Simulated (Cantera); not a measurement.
Charge: 1 mol Si, 3.4 mol SF6, 13 mol N2, at 1000 Pa.

Equilibrium computed with Cantera from the NASA thermochemical tables; the gas is ideal and each condensed phase is pure. Candidate condensed phases: S, Si, Si3N4; 29 gas species. The tables' values for SF3, SF5 are old estimates; treat these amounts as uncertain. The numbers say what is thermodynamically allowed, not how fast it happens. All values below are at 1050 K.

Base state: N2 0.747, SF4 0.114, SF6 0.0807, SiF4 0.0575, SF3 0.000374, SF2 8.03e-5, SF5 2.36e-5, F 1.89e-5 (mole fractions); condensed: gas only.

Q: What changes in the equilibrium state with this change: 0.077 mol O2 added?

A: 
```tsv
species	before	after
N2	0.747	0.747
SF4	0.114	0.0998
SF6	0.0807	0.0880
SOF2	0	0.00577
SiF4	0.0575	0.0575
SO2F2	0	0.00154
SF2	8.03e-5	5.62e-5
SF3	0.000374	0.000293
```
The tables' values for SOF2, SF3, SF5 are old estimates; treat these amounts as uncertain. Further candidate phases: SiO2, Si2N2O.
